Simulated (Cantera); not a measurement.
Input (Python, Cantera) and output of one run.

```python
import numpy as np
import cantera as ct

gas_names = """
    Cu CuF CuF2 CuO Cu2 F FO FO2 F2 F2O H HF HOF HO2 H2 H2F2 H2O H2O2 H3F3 H4F4 H5F5 H6F6 H7F7 O OH O2
    O3
""".split()
cond_names = """
    Cu(cr) Cu(L) CuF2(s) CuF2(L) CuO(s) CuO2H2(s) Cu2O(s) Cu2O(L) H2O(s) H2O(L)
""".split()


# ... load() reads the species with a 1 bar reference pressure and builds the phases ...
atoms = {
    'CuO': {'Cu': 1, 'O': 1},
    'HF': {'H': 1, 'F': 1},
}
top_T = {'CuO(s)': 1390}  # K; cautious upper limits of use, not melting points


# ... equilibrate(T, P, feed) seeds the gas with the atoms and calls Mixture.equilibrate('TP', solver="vcs", rtol=1e-11, max_steps=5000) ...
results = []
P = 9000  # Pa
for T in [875, 975, 1075, 1175, 1275, 1375, 1475, 1575, 1675, 1775]:
    for m in [3.5, 4.1, 4.8, 5.7, 6.7, 7.8, 9.2, 11, 13, 15]:
        feed = {'CuO': 1, 'HF': m}  # mol
        mix = equilibrate(T, P, feed)
        results.append((T, P, feed, dict(zip(mix.species_names, mix.species_moles))))

for T, P, feed, n in results:
    print(f"{T:7g} {feed['HF']:10.4g}  " + (" + ".join(c for c in cond_names if n.get(c, 0) > 1e-12) or "gas only"))
```

Result:

```
    875        3.5  CuF2(s) + CuO(s) + Cu2O(s)
    875        4.1  CuF2(s) + CuO(s) + Cu2O(s)
    875        4.8  CuF2(s) + CuO(s) + Cu2O(s)
    875        5.7  CuF2(s) + CuO(s) + Cu2O(s)
    875        6.7  CuF2(s) + CuO(s) + Cu2O(s)
    875        7.8  CuF2(s) + CuO(s) + Cu2O(s)
    875        9.2  CuF2(s) + CuO(s) + Cu2O(s)
    875         11  CuF2(s) + CuO(s) + Cu2O(s)
    875         13  CuF2(s) + CuO(s) + Cu2O(s)
    875         15  CuF2(s) + CuO(s) + Cu2O(s)
    975        3.5  CuF2(s) + CuO(s) + Cu2O(s)
    975        4.1  CuF2(s) + CuO(s) + Cu2O(s)
    975        4.8  CuF2(s) + CuO(s) + Cu2O(s)
    975        5.7  CuF2(s) + CuO(s) + Cu2O(s)
    975        6.7  CuF2(s) + CuO(s) + Cu2O(s)
    975        7.8  CuF2(s) + CuO(s) + Cu2O(s)
    975        9.2  CuF2(s) + CuO(s) + Cu2O(s)
    975         11  CuF2(s) + CuO(s) + Cu2O(s)
    975         13  CuF2(s) + CuO(s) + Cu2O(s)
    975         15  CuF2(s) + CuO(s) + Cu2O(s)
   1075        3.5  CuO(s) + Cu2O(s)
   1075        4.1  CuO(s) + Cu2O(s)
   1075        4.8  CuO(s) + Cu2O(s)
   1075        5.7  CuO(s) + Cu2O(s)
   1075        6.7  CuO(s) + Cu2O(s)
   1075        7.8  CuO(s) + Cu2O(s)
   1075        9.2  CuO(s) + Cu2O(s)
   1075         11  CuO(s) + Cu2O(s)
   1075         13  CuO(s) + Cu2O(s)
   1075         15  CuO(s) + Cu2O(s)
   1175        3.5  Cu2O(s)
   1175        4.1  Cu2O(s)
   1175        4.8  Cu2O(s)
   1175        5.7  Cu2O(s)
   1175        6.7  Cu2O(s)
   1175        7.8  Cu2O(s)
   1175        9.2  Cu2O(s)
   1175         11  Cu2O(s)
   1175         13  Cu2O(s)
   1175         15  Cu2O(s)
   1275        3.5  Cu2O(s)
   1275        4.1  Cu2O(s)
   1275        4.8  Cu2O(s)
   1275        5.7  Cu2O(s)
   1275        6.7  Cu2O(s)
   1275        7.8  Cu2O(s)
   1275        9.2  Cu2O(s)
   1275         11  Cu2O(s)
   1275         13  Cu2O(s)
   1275         15  Cu2O(s)
   1375        3.5  Cu2O(s)
   1375        4.1  Cu2O(s)
   1375        4.8  Cu2O(s)
   1375        5.7  Cu2O(s)
   1375        6.7  Cu2O(s)
   1375        7.8  Cu2O(s)
   1375        9.2  Cu2O(s)
   1375         11  Cu2O(s)
   1375         13  Cu2O(s)
   1375         15  Cu2O(s)
   1475        3.5  Cu2O(s)
   1475        4.1  Cu2O(s)
   1475        4.8  Cu2O(s)
   1475        5.7  Cu2O(s)
   1475        6.7  Cu2O(s)
   1475        7.8  Cu2O(s)
   1475        9.2  Cu2O(s)
   1475         11  Cu2O(s)
   1475         13  Cu2O(s)
   1475         15  Cu2O(s)
   1575        3.5  Cu2O(L)
   1575        4.1  Cu2O(L)
   1575        4.8  Cu2O(L)
   1575        5.7  Cu2O(L)
   1575        6.7  Cu2O(L)
   1575        7.8  Cu2O(L)
   1575        9.2  Cu2O(L)
   1575         11  Cu2O(L)
   1575         13  Cu2O(L)
   1575         15  Cu2O(L)
   1675        3.5  Cu2O(L)
   1675        4.1  Cu2O(L)
   1675        4.8  Cu2O(L)
   1675        5.7  Cu2O(L)
   1675        6.7  Cu2O(L)
   1675        7.8  Cu2O(L)
   1675        9.2  Cu2O(L)
   1675         11  Cu2O(L)
   1675         13  Cu2O(L)
   1675         15  gas only
   1775        3.5  Cu2O(L)
   1775        4.1  Cu2O(L)
   1775        4.8  Cu2O(L)
   1775        5.7  Cu2O(L)
   1775        6.7  Cu2O(L)
   1775        7.8  Cu2O(L)
   1775        9.2  gas only
   1775         11  gas only
   1775         13  gas only
   1775         15  gas only
```

Cantera equilibrium calculation (NASA polynomials, part measured and part estimated; ideal gas, pure solids and liquids). Mutual solubility and eutectic melting of coexisting phases are not modelled.
